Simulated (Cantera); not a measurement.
A closed system holds: 1 mol CH3F, 0.31 mol H2, at 852 °C and 133 Pa.

Cantera equilibrium calculation (NASA polynomials, part measured and part estimated; ideal gas, pure solids and liquids). Candidate condensed phases: C, C6H6, C7H8, C8H18; 95 gas species. Kinetics and transport are ignored.

Base state: H2 0.567, HF 0.433, CH4 1.24e-5 (mole fractions); condensed: C(graphite).

Problem. What changes in the equilibrium state with this change: CH3F replaced by CHF3?

Solution. 
```tsv
species	before	after
HF	0.433	0.824
CF4	<1e-9	0.176
H2	0.567	<1e-9
CH4	1.24e-5	<1e-9
C(graphite), mol	1.000	0.655
```
Gases not in the tables: C2F6 and larger saturated fluorocarbons.
